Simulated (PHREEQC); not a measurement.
Predominance of Cd at 25 °C: total Cd 4e-05 mol/kgw, in an inert sodium salt; pH is set by adding NaOH or an inert acid, and the ionic strength runs from 0.10 to 0.63 mol/kgw over the map. No CO2 enters from the air. The second axis is log10 of total C(4) in mol/kgw; Cd is present as Cd, under 0.21 atm of O2. Solids allowed: Cd(OH)2, Otavite. Others were left out.  Each point names the form that holds most of the Cd.

The numbers come from PHREEQC with the ion-association model, wateq4f.dat.

Question: At log total C(4) = -1, how does the predominant form change with pH (grid from 1 to 13, step 1)?

Answer: Cd+2 at pH 1 to 5; Otavite (solid) at pH 6 to 11; Cd(OH)2 (solid) at pH 12 to 13.

Question: At log total C(4) = -4.75, how does the predominant form change with pH (grid from 1 to 13, step 1)?

Answer: Cd+2 at pH 1 to 9; Cd(OH)2 (solid) at pH 10 to 13.

Phases and species missing from the database can't appear, and slow reactions may keep a real system off this map.
